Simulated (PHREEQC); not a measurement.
Solution (25 °C): 0.34 mol Mg(NO3)2 and 0.14 mol NaCl per kg of water. Closed to the air; pH follows from the charge balance.

Computed with PHREEQC (ion-association model, wateq4f.dat).

Problem. Give the saturation index SI = log(IAP/K) of Halite (NaCl), Brucite (Mg(OH)2), before anything precipitates. Which could form?

Solution. Halite -3.66; Brucite -5.46. All of them are undersaturated.

Caution: at this ionic strength the ion-association model is outside its range; a Pitzer model would be the better tool where its parameters exist.
